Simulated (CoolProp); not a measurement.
500 sccm (0 °C, 1 atm) of nitrogen bubbles through liquid n-dodecane at 348.1 K and leaves saturated at a total pressure of 0.0127 MPa (ideal gas phase). Each further row changes one setting.

Values from CoolProp's reference Helmholtz-energy equation of state, Lemmon 2004. It is a short technical equation, of lower accuracy than the large ones.

```tsv
case	vapour pressure (kPa)	mole fraction of vapour	delivery (mg/min)	delivery (sccm)	change of delivery for a bath 1 K warmer (%)
as stated	0.554	[?]	173	22.8	[?]
bath temperature 353.1 K	[?]	0.0576	232	[?]	5.9
total pressure 0.0254 MPa	0.554	0.0218	[?]	11.2	5.9
```

**Question.** What belongs in the gaps?

**Answer.** 
- as stated, mole fraction of vapour: 0.0437
- as stated, change of delivery for a bath 1 K warmer (%): 6.1
- bath temperature 353.1 K, vapour pressure (kPa): 0.732
- bath temperature 353.1 K, delivery (sccm): 30.6
- total pressure 0.0254 MPa, delivery (mg/min): 84.8
